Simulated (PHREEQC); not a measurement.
PHREEQC input (ion-association model, wateq4f.dat):

```
SOLUTION 1
  temp 25
  units mmol/kgw
  pH 7 charge
  N(5) 44.27
  Ag 2.1
  Na 0.17
  Cu(2) 21
END
```

Output (species under 1e-12 mol/kgw left out):

```
Initial solution 1.

-----------------------------Solution composition------------------------------

	Elements           Molality       Moles

	Ag                2.100e-03   2.100e-03
	Cu(2)             2.100e-02   2.100e-02
	N(5)              4.427e-02   4.427e-02
	Na                1.700e-04   1.700e-04

----------------------------Description of solution----------------------------

                                       pH  =   4.577      Charge balance
                                       pe  =   4.000
                        Activity of water  =   0.999
                 Ionic strength (mol/kgw)  =   6.522e-02
                       Mass of water (kg)  =   1.000e+00
                 Total alkalinity (eq/kg)  =   9.126e-12
                       Temperature (°C)  =  25.00
                  Electrical balance (eq)  =   1.603e-11
 Percent error, 100*(Cat-|An|)/(Cat+|An|)  =   0.00
                               Iterations  =   8
                                  Total H  = 1.110125e+02
                                  Total O  = 5.563906e+01

----------------------------Distribution of species----------------------------

                                               Log       Log       Log    mole V
   Species          Molality    Activity  Molality  Activity     Gamma  cm³/mol

   H+              3.139e-05   2.646e-05    -4.503    -4.577    -0.074      0.00
   OH-             4.766e-10   3.779e-10    -9.322    -9.423    -0.101     (0)
   H2O             5.551e+01   9.989e-01     1.744    -0.000     0.000     18.07
Ag            2.100e-03
   Ag+             2.071e-03   1.669e-03    -2.684    -2.778    -0.094     (0)
   AgNO3           2.935e-05   2.979e-05    -4.532    -4.526     0.007     (0)
   AgOH            6.205e-11   6.299e-11   -10.207   -10.201     0.007     (0)
Cu(2)         2.100e-02
   Cu+2            2.097e-02   9.441e-03    -1.678    -2.025    -0.347     (0)
   Cu2(OH)2+2      1.319e-05   5.559e-06    -4.880    -5.255    -0.375     (0)
   CuOH+           4.462e-06   3.564e-06    -5.351    -5.448    -0.098     (0)
   Cu(OH)2         2.770e-07   2.811e-07    -6.558    -6.551     0.007     (0)
N(5)          4.427e-02
   NO3-            4.424e-02   3.481e-02    -1.354    -1.458    -0.104     (0)
   AgNO3           2.935e-05   2.979e-05    -4.532    -4.526     0.007     (0)
Na            1.700e-04
   Na+             1.700e-04   1.373e-04    -3.770    -3.862    -0.093     (0)

------------------------------Saturation indices-------------------------------

  Phase               SI** log IAP   log K(298 K,   1 atm)

  Ag2O             -8.98      3.60   12.58  Ag2O
  AgMetal           6.73     -6.78  -13.51  Ag
  Cu(OH)2          -1.51      7.13    8.64  Cu(OH)2
  Cu2(OH)3NO3      -1.02      8.22    9.24  Cu2(OH)3NO3
  H2(g)           -17.15    -20.30   -3.15  H2
  H2O(g)           -1.51     -0.00    1.51  H2O
  O2(g)           -48.88    -51.77   -2.89  O2
  Tenorite         -0.49      7.13    7.62  CuO

**For a gas, SI = log10(fugacity). Fugacity = pressure * phi / 1 atm.
  For ideal gases, phi = 1.
```

Precipitation was switched off in this run. Rows of some solids may be left out of the saturation table. The pe isn't typed and stays at its default of 4, so the indices of metals, sulfur and redox gases mean little.
